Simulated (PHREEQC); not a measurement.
Consider water at 20 °C with 0.16 mol/kgw FeCl2 and 4 mol/kgw MgCl2. Closed to the air; pH follows from the charge balance.

Model: Pitzer model, pitzer.dat, run in PHREEQC.

Question: Give the saturation index SI = log(IAP/K) of Bischofite (MgCl2:6H2O), MgCl2_4H2O (MgCl2:4H2O), before anything precipitates. Which could form?

Answer: Bischofite -1.23; MgCl2_4H2O -3.14. All of them are undersaturated. (pH 3.76.)

In brines, pH and single-ion activities rest on the MacInnes convention.
